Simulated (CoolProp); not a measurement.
The fluid at 293.15 K and 11.8 MPa is throttled through a valve to 1.39 MPa with no heat exchange. The same conditions are run with several fluids, on thermodynamics alone (safety and materials aside).

Values from CoolProp's reference Helmholtz-energy equation of state of each fluid (ethylbenzene: Zhou 2012; R1233zd(E): Akasaka 2022; 1-butene: Lemmon 2005; R1234ze(Z): Akasaka 2019; R507A: Lemmon 2003). Blends and air are pseudo-pure fits.

```csv
fluid,temperature change (K),final density (kg/m³)
ethylbenzene,+4.9,864
R1233zd(E),+3.4,1270
1-butene,+3.4,592
R1234ze(Z),+2.9,1230
R507A,-0.2,1080
```
